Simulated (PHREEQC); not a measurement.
Part of a PHREEQC output (ion-association model, phreeqc.dat) (species under 1e-09 mol/kgw left out):

```
Initial solution 1.

-----------------------------Solution composition------------------------------

	Elements           Molality       Moles

	C(4)              3.200e-04   3.200e-04
	Cl                8.300e-05   8.300e-05
	Na                7.230e-04   7.230e-04

----------------------------Description of solution----------------------------

                                       pH  =  10.216      Charge balance
                                       pe  =   4.000
    Specific Conductance (µS/cm,  25°C)  = 102
                        Density (g/cm³)  =   0.99708
                               Volume (L)  =   1.00297
                        Activity of water  =   1.000
                 Ionic strength (mol/kgw)  =   8.675e-04
                       Mass of water (kg)  =   1.000e+00
                 Total alkalinity (eq/kg)  =   6.400e-04
                       Total CO2 (mol/kg)  =   3.200e-04
                       Temperature (°C)  =  25.00
                  Electrical balance (eq)  =   3.658e-15
 Percent error, 100*(Cat-|An|)/(Cat+|An|)  =   0.00
                               Iterations  =   8
                                  Total H  = 1.110128e+02
                                  Total O  = 5.550735e+01

----------------------------Distribution of species----------------------------

                                               Log       Log       Log    mole V
   Species          Molality    Activity  Molality  Activity     Gamma  cm³/mol

   OH-             1.720e-04   1.664e-04    -3.764    -3.779    -0.015     -4.11
   H2O             5.551e+01   1.000e+00     1.744    -0.000     0.000     18.07
C(4)          3.200e-04
   HCO3-           1.719e-04   1.664e-04    -3.765    -3.779    -0.014     24.68
   CO3-2           1.463e-04   1.282e-04    -3.835    -3.892    -0.057     -5.28
   NaCO3-          1.723e-06   1.666e-06    -5.764    -5.778    -0.014     -1.03
   NaHCO3          6.526e-08   6.527e-08    -7.185    -7.185     0.000      1.80
   CO2             2.275e-08   2.276e-08    -7.643    -7.643     0.000     34.43
Cl            8.300e-05
   Cl-             8.300e-05   8.028e-05    -4.081    -4.095    -0.014     18.07
Na            7.230e-04
   Na+             7.212e-04   6.977e-04    -3.142    -3.156    -0.014     -1.48
   NaCO3-          1.723e-06   1.666e-06    -5.764    -5.778    -0.014     -1.03
   NaHCO3          6.526e-08   6.527e-08    -7.185    -7.185     0.000      1.80

------------------------------Saturation indices-------------------------------

  Phase               SI** log IAP   log K(298 K,   1 atm)

  CO2(g)           -6.17     -7.64   -1.47  CO2
  H2(g)           -28.48    -31.58   -3.10  H2
  H2O(g)           -1.50     -0.00    1.50  H2O
  Halite           -8.82     -7.25    1.57  NaCl
  O2(g)           -26.32    -29.22   -2.89  O2

**For a gas, SI = log10(fugacity). Fugacity = pressure * phi / 1 atm.
  For ideal gases, phi = 1.
```

### Question
What share of the C does its main species hold, and what mean charge does dissolved C carry?

### Answer
HCO3- holds 54 % of the C; over all its species the charge per C is -1.46.

This is a speciation only: nothing precipitates in the calculation. Rows of some solids may be left out of the saturation table. The pe isn't typed and stays at its default of 4, so the indices of metals, sulfur and redox gases mean little.
